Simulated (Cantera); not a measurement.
A Cantera script and its output.

```python
import numpy as np
import cantera as ct

gas = ct.Solution("gri30.yaml")
gas.TPX = 350, 35000, {'C2H6': 1, 'O2': 3.18, 'N2': 18.8}
inlet = ct.Reservoir(gas, clone=True)
gas.equilibrate("HP")  # start burning
reactor = ct.IdealGasConstPressureReactor(gas, energy="on", clone=False)
exhaust = ct.Reservoir(gas, clone=True)
tau = [0.44, 0.15, 0.054, 0.019, 0.0065, 0.0023, 0.00078, 0.00027, 9.5e-05, 3.3e-05, 1.1e-05][0]
for a, b in ((inlet, reactor), (reactor, exhaust)):
    ct.MassFlowController(a, b, mdot=lambda t: reactor.mass / tau)
net = ct.ReactorNet([reactor])
show = ['C2H6', 'O2', 'NO', 'CH2', 'C2H2', 'N2O', 'H2O']

rows = []
print(f"{'tau/s':>10s}{'T/K':>9s}" + "".join(f"{s:>11s}" for s in show))
for tau in [0.44, 0.15, 0.054, 0.019, 0.0065, 0.0023, 0.00078, 0.00027, 9.5e-05, 3.3e-05, 1.1e-05]:
    net.initial_time = 0.0
    net.advance(30 * tau)
    before = gas.X
    net.advance(40 * tau)
    drift = np.max(np.abs(gas.X - before) / (gas.X + 1e-9))
    rows.append([gas.T, *gas[show].X, drift])
    print(f"{tau:10.3e}{gas.T:9.1f}" + "".join(f"{x:11.3e}" for x in gas[show].X))
```

It prints:

```
     tau/s      T/K       C2H6         O2         NO        CH2       C2H2        N2O        H2O
 4.400e-01   1813.2  5.865e-07  7.986e-04  1.573e-04  1.266e-07  3.286e-06  1.257e-08  1.155e-01
 1.500e-01   1794.9  1.269e-06  1.484e-03  1.569e-04  2.404e-07  4.026e-06  1.581e-08  1.142e-01
 5.400e-02   1770.9  2.691e-06  2.432e-03  1.405e-04  4.346e-07  4.897e-06  1.808e-08  1.126e-01
 1.900e-02   1740.0  6.038e-06  3.699e-03  1.119e-04  8.009e-07  6.269e-06  1.944e-08  1.107e-01
 6.500e-03   1703.0  1.490e-05  5.362e-03  8.013e-05  1.580e-06  9.173e-06  2.026e-08  1.086e-01
 2.300e-03   1660.9  4.096e-05  7.845e-03  5.311e-05  3.448e-06  1.694e-05  2.101e-08  1.070e-01
 7.800e-04    350.0  4.352e-02  1.384e-01 -2.786e-20  1.180e-33 -3.946e-18 -2.798e-22 -8.070e-16
 2.700e-04    350.0  4.352e-02  1.384e-01 -1.638e-23 -2.135e-35 -2.319e-21 -1.645e-25 -4.743e-19
 9.500e-05    350.0  4.352e-02  1.384e-01 -1.034e-24 -1.094e-36 -1.465e-22 -1.039e-26 -2.996e-20
 3.300e-05    350.0  4.352e-02  1.384e-01 -6.534e-26 -4.556e-37 -9.253e-24 -6.563e-28 -1.893e-21
 1.100e-05    350.0  4.352e-02  1.384e-01 -4.127e-27  6.249e-38 -5.845e-25 -4.146e-29 -1.196e-22
```

Detailed kinetics in Cantera: GRI-Mech 3.0 (53 species, 325 reactions).
